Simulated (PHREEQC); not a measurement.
NaOH is added in steps, without added water, to 1 kg of water holding 0.12 mol/kgw H2SO4, 0.053 mol/kgw MnSO4 and 0.00024 mol/kgw MgSO4, at 25 °C. No oxygen is let in. CO2 from the air is kept out. Precipitation was switched off in this run.

Base run: PHREEQC, ion-association model, wateq4f.dat. Each further column changes one thing. The table gives pH.

```json
[
 {"NaOH added (mol)": "0", "base": "1.03", "metal-ligand complexes left out": "[?]", "Davies equation for every ion": "1.05", "Debye-Hückel limiting law": "1.11"},
 {"NaOH added (mol)": "0.04531", "base": "1.16", "metal-ligand complexes left out": "1.22", "Davies equation for every ion": "1.19", "Debye-Hückel limiting law": "1.22"},
 {"NaOH added (mol)": "0.09969", "base": "1.37", "metal-ligand complexes left out": "1.44", "Davies equation for every ion": "1.40", "Debye-Hückel limiting law": "1.37"},
 {"NaOH added (mol)": "0.145", "base": "1.60", "metal-ligand complexes left out": "1.68", "Davies equation for every ion": "1.63", "Debye-Hückel limiting law": "1.55"},
 {"NaOH added (mol)": "0.1903", "base": "1.94", "metal-ligand complexes left out": "[?]", "Davies equation for every ion": "1.98", "Debye-Hückel limiting law": "1.85"},
 {"NaOH added (mol)": "0.2447", "base": "10.29", "metal-ligand complexes left out": "[?]", "Davies equation for every ion": "10.35", "Debye-Hückel limiting law": "10.61"},
 {"NaOH added (mol)": "0.29", "base": "11.63", "metal-ligand complexes left out": "11.50", "Davies equation for every ion": "11.67", "Debye-Hückel limiting law": "11.73"}
]
```

Question: Complete the blanks.

Answer: 
- 0, metal-ligand complexes left out: 1.06
- 0.1903, metal-ligand complexes left out: 2.04
- 0.2447, metal-ligand complexes left out: 10.01

In at least one series the solution becomes supersaturated in solids that the run did not let form, among them Brucite, Pyrochroite.
